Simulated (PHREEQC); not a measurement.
# Acid mine or pickling water

A made-up water analysis in mg/L, 40 °C, pH 2.1, pe 11.8:

```tsv
constituent	mg/L
Na	122
K	68
Ca	496
Mg	496
Cl	466
S(6) as SO4	3830
Cu(2)	1.36
Sr	139
Mn(2)	30.1
Fe(3)	145
Zn	28.4
```

Valence states are taken as typed.

Model: ion-association model, phreeqc.dat, run in PHREEQC.

```
Quantity                      Result
--------------------  --------------
ionic strength        0.0959 mol/kgw
density                  0.998 g/cm³
total alkalinity        -23.2 meq/kg
charge-balance error           9.1 %
```

| species | molality | activity | log γ |
|---|---|---|---|
| SO4-2 | 0.0155 | 0.00571 | -0.433 |
| Cl- | 0.0132 | 0.0101 | -0.117 |
| Mg+2 | 0.0117 | 0.00468 | -0.396 |
| H+ | 0.00965 | 0.00794 | -0.084 |
| MgSO4 | 0.00886 | 0.00906 | 0.010 |
| Ca+2 | 0.00850 | 0.00328 | -0.413 |
| HSO4- | 0.00801 | 0.00623 | -0.109 |
| Na+ | 0.00518 | 0.00405 | -0.107 |

This is a speciation only: nothing precipitates in the calculation. The solution is supersaturated, for example in Celestite, Jarosite-K, so a real one may precipitate; this is no full list. Away from 25 °C the constants follow the database's enthalpies or fits; those with neither stay at their 25 °C values.
